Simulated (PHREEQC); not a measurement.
PHREEQC input (ion-association model, phreeqc.dat):

```
SOLUTION 1
  temp 20
  units mol/kgw
  pH 7 charge
  Br 0.011
END
```

Output:

```
Initial solution 1.

-----------------------------Solution composition------------------------------

	Elements           Molality       Moles

	Br                1.100e-02   1.100e-02

----------------------------Description of solution----------------------------

                                       pH  =   1.999      Charge balance
                                       pe  =   4.000
    Specific Conductance (µS/cm,  20°C)  = 3861
                        Density (g/cm³)  =   0.99882
                               Volume (L)  =   1.00207
                        Activity of water  =   1.000
                 Ionic strength (mol/kgw)  =   1.100e-02
                       Mass of water (kg)  =   1.000e+00
                 Total alkalinity (eq/kg)  =  -1.100e-02
                       Temperature (°C)  =  20.00
                  Electrical balance (eq)  =   4.968e-11
 Percent error, 100*(Cat-|An|)/(Cat+|An|)  =   0.00
                               Iterations  =   9
                                  Total H  = 1.110234e+02
                                  Total O  = 5.550622e+01

----------------------------Distribution of species----------------------------

                                               Log       Log       Log    mole V
   Species          Molality    Activity  Molality  Activity     Gamma  cm³/mol

   H+              1.100e-02   1.002e-02    -1.959    -1.999    -0.041      0.00
   OH-             7.616e-13   6.829e-13   -12.118   -12.166    -0.047     -4.25
   H2O             5.551e+01   9.996e-01     1.744    -0.000     0.000     18.05
Br            1.100e-02
   Br-             1.100e-02   9.847e-03    -1.959    -2.007    -0.048     24.37
H(0)          1.492e-15
   H2              7.458e-16   7.477e-16   -15.127   -15.126     0.001     28.61
O(0)          0.000e+00
   O2              0.000e+00   0.000e+00   -63.770   -63.769     0.001     29.98

------------------------------Saturation indices-------------------------------

  Phase               SI** log IAP   log K(293 K,   1 atm)

  H2(g)           -12.04    -15.13   -3.09  H2
  H2O(g)           -1.63     -0.00    1.63  H2O
  O2(g)           -60.91    -63.77   -2.85  O2

**For a gas, SI = log10(fugacity). Fugacity = pressure * phi / 1 atm.
  For ideal gases, phi = 1.
```

Precipitation was switched off in this run. Rows of some solids may be left out of the saturation table. The pe isn't typed and stays at its default of 4, so the indices of metals, sulfur and redox gases mean little.
